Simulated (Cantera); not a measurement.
Input: 1 mol CH₄, 3.5 mol CO₂, 0.17 mol N₂, held at 13.3 mbar.

Equilibrium computed with Cantera from the NASA thermochemical tables; the gas is ideal and each condensed phase is pure. Candidate condensed phases: C, C₆H₆, C₇H₈, C₈H₁₈, H₂O; 136 gas species. The numbers say what is thermodynamically allowed, not how fast it happens.

Task: At 798 K, list the 6 most abundant gas species with their mole fractions, and the condensed phases.

Result: CO 0.352, CO₂ 0.323, H₂ 0.246, H₂O 0.0528, N₂ 0.0255, CH₄ 0.000604. Condensed: gas only.
